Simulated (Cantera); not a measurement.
What does this Cantera script print?

```python
import numpy as np
import cantera as ct

gas = ct.Solution("gri30.yaml")
gas.TPX = 1250, 290000, {'C2H6': 0.011, 'O2': 0.04, 'N2': 1}
inlet = ct.Reservoir(gas, clone=True)

reactor = ct.IdealGasConstPressureReactor(gas, energy="off", clone=False)
exhaust = ct.Reservoir(gas, clone=True)
tau = [6.6, 2.2, 0.73, 0.24, 0.081, 0.027, 0.009, 0.003][0]
for a, b in ((inlet, reactor), (reactor, exhaust)):
    ct.MassFlowController(a, b, mdot=lambda t: reactor.mass / tau)
net = ct.ReactorNet([reactor])
show = ['C2H6', 'O2', 'OH', 'C2H2', 'HCN']

rows = []
print(f"{'tau/s':>10s}{'T/K':>9s}" + "".join(f"{s:>11s}" for s in show))
for tau in [6.6, 2.2, 0.73, 0.24, 0.081, 0.027, 0.009, 0.003]:
    net.initial_time = 0.0
    net.advance(30 * tau)
    before = gas.X
    net.advance(40 * tau)
    drift = np.max(np.abs(gas.X - before) / (gas.X + 1e-9))
    rows.append([gas.T, *gas[show].X, drift])
    print(f"{tau:10.3e}{gas.T:9.1f}" + "".join(f"{x:11.3e}" for x in gas[show].X))
```

It prints:

```
     tau/s      T/K       C2H6         O2         OH       C2H2        HCN
 6.600e+00   1250.0  4.592e-07  1.462e-03  1.262e-05  2.567e-06  6.817e-09
 2.200e+00   1250.0  9.643e-07  1.505e-03  1.738e-05  3.434e-06  1.198e-08
 7.300e-01   1250.0  2.068e-06  1.595e-03  2.309e-05  4.449e-06  2.308e-08
 2.400e-01   1250.0  4.898e-06  1.814e-03  2.718e-05  5.849e-06  5.599e-08
 8.100e-02   1250.0  1.466e-05  2.525e-03  2.312e-05  8.299e-06  1.041e-07
 2.700e-02   1250.0  5.637e-05  5.052e-03  1.475e-05  1.296e-05  6.964e-08
 9.000e-03   1250.0  2.037e-04  1.020e-02  1.113e-05  2.763e-05  2.793e-08
 3.000e-03   1250.0  6.414e-04  1.716e-02  1.022e-05  6.627e-05  8.689e-09
```

Model: GRI-Mech 3.0 (53 species, 325 reactions), integrated in Cantera. The temperature is held fixed by assumption; the heat of reaction is taken as removed at once.
